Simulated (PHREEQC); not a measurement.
A made-up water analysis in mmol/kgw, 25 °C, pH 7.02, pe 9.5: Na 62.1; K 2.54; Ca 3.14; Mg 30; Cl 132; S(6) 2.46; Alkalinity (meq/kgw) 0.0575; O(0) (counted as O atoms) 0.52; Ba 0.02; Br 0.354; Zn 0.271; Li 0.0752; Sr 3.36.

Valence states are taken as typed.

The numbers come from PHREEQC with the ion-association model, phreeqc.dat.

Precipitation was switched off in this run.

Predict the specific conductance.

specific conductance 13300 µS/cm.

In which forms is Ca present?

Ca+2 98 %, CaSO4 2.2 % of the Ca.

The solution is supersaturated, for example in Barite, Celestite, so a real one may precipitate; this is no full list.
